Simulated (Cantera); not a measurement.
A perfectly stirred reactor is fed with C2H4 : O2 : N2 = 1 : 2.5 : 9.4 (molar parts), equivalence ratio 1.2, at 1.01 bar; it is adiabatic with a 350 K inlet, and is followed from long to short residence time, starting on the burning branch (τ in s: 0.15, 0.064, 0.027, 0.011, 0.0048, 0.002, 0.00085, 0.00036, 0.00015, 6.4e-05, 2.7e-05, 1.1e-05, 4.8e-06).

Detailed kinetics in Cantera: GRI-Mech 3.0 (53 species, 325 reactions). GRI-Mech 3.0 was tuned for natural gas; its chemistry of ethylene as a main component is partial and can be far from experiment.

**Question.** What does this change do: inlet temperature 350 to 675 K?

**Answer.** 
```
quantity                                                                      before                               after
------------------------------------------------  ----------------------------------  ----------------------------------
blow-out, bracketed by the residence times tried  burning at 64.0 µs, out at 27.0 µs  burning at 27.0 µs, out at 11.0 µs
x(C2H4) at τ = 0.150 s                                                       6.83e-7                             2.85e-7
x(O2) at τ = 0.150 s                                                         0.00110                             0.00318
x(CH2) at τ = 0.150 s                                                        1.19e-7                             6.22e-8
x(CO2) at τ = 0.150 s                                                         0.0862                              0.0795
x(CH4) at τ = 0.150 s                                                        1.73e-7                             3.21e-8
x(C2H4) at τ = 0.850 ms                                                      4.18e-5                             2.75e-5
x(O2) at τ = 0.850 ms                                                        0.00839                             0.00995
x(CH2) at τ = 0.850 ms                                                       4.32e-6                             3.94e-6
x(CO2) at τ = 0.850 ms                                                        0.0750                              0.0696
x(CH4) at τ = 0.850 ms                                                       1.64e-6                             9.73e-7
```

**Question.** What does this change do: inlet temperature 350 to 775 K?

**Answer.** 
```csv
quantity,before,after
"blow-out, bracketed by the residence times tried","burning at 64.0 µs, out at 27.0 µs","burning at 27.0 µs, out at 11.0 µs"
x(C2H4) at τ = 0.150 s,6.83e-7,2.24e-7
x(O2) at τ = 0.150 s,0.00110,0.00414
x(CH2) at τ = 0.150 s,1.19e-7,5.11e-8
x(CO2) at τ = 0.150 s,0.0862,0.0767
x(CH4) at τ = 0.150 s,1.73e-7,2.04e-8
x(C2H4) at τ = 0.850 ms,4.18e-5,2.41e-5
x(O2) at τ = 0.850 ms,0.00839,0.0104
x(CH2) at τ = 0.850 ms,4.32e-6,3.82e-6
x(CO2) at τ = 0.850 ms,0.0750,0.0678
x(CH4) at τ = 0.850 ms,1.64e-6,8.47e-7
```

**Question.** What does this change do: inlet temperature 350 to 575 K?

**Answer.** 
| quantity | before | after |
|---|---|---|
| blow-out, bracketed by the residence times tried | burning at 64.0 µs, out at 27.0 µs | burning at 27.0 µs, out at 11.0 µs |
| x(C2H4) at τ = 0.150 s | 6.83e-7 | 3.69e-7 |
| x(O2) at τ = 0.150 s | 0.00110 | 0.00236 |
| x(CH2) at τ = 0.150 s | 1.19e-7 | 7.61e-8 |
| x(CO2) at τ = 0.150 s | 0.0862 | 0.0820 |
| x(CH4) at τ = 0.150 s | 1.73e-7 | 5.26e-8 |
| x(C2H4) at τ = 0.850 ms | 4.18e-5 | 3.13e-5 |
| x(O2) at τ = 0.850 ms | 0.00839 | 0.00946 |
| x(CH2) at τ = 0.850 ms | 4.32e-6 | 4.06e-6 |
| x(CO2) at τ = 0.850 ms | 0.0750 | 0.0713 |
| x(CH4) at τ = 0.850 ms | 1.64e-6 | 1.13e-6 |
